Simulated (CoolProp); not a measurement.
The fluid at 298.15 K and 0.229 MPa (stagnation) flows isentropically through a choked orifice. The same conditions are run with several fluids, on thermodynamics alone (safety and materials aside).

Model: reference Helmholtz-energy equation of state of each fluid (R152A: Outcalt 1996; R1123: Akasaka 2020; CHF3 (R23): Penoncello 2003; carbonyl sulfide: Lemmon 2006; sulfur hexafluoride: Guder 2009), in CoolProp.

```tsv
fluid	throat to inlet pressure ratio	mass flux (kg/(m² s))	throat temperature (K)
R152A	0.578	768	277.1
R1123	0.577	846	(withheld)
CHF3 (R23)	(withheld)	795	270.4
carbonyl sulfide	(withheld)	752	263.5
sulfur hexafluoride	0.588	1110	284.2
```

### Question
Complete the blanks.

### Answer

- R1123, throat temperature (K): 278.1
- CHF3 (R23), throat to inlet pressure ratio: 0.563
- carbonyl sulfide, throat to inlet pressure ratio: 0.553
